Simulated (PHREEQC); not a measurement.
A solution holds 0.24 mol/kgw FeCl3, 5e-05 mol/kgw CuCl2 and 0.0028 mol/kgw HCl, at 63 °C. It is in equilibrium with CO2 at log p = -3.4 (atm). Otherwise closed; pH follows from the charge balance.

Computed with PHREEQC (ion-association model, phreeqc.dat).

Give the saturation index SI = log(IAP/K) of Goethite (FeOOH), Hematite (Fe2O3), before anything precipitates. Which could form?

Goethite +4.28; Hematite +10.74. Supersaturated: Goethite, Hematite. (pH 1.69.)

Caution: at this ionic strength the ion-association model is outside its range; a Pitzer model would be the better tool where its parameters exist. At this temperature some constants are extrapolated from 25 °C, and those without enthalpy data are left unchanged.

A positive SI says that a solid can form, not how fast.
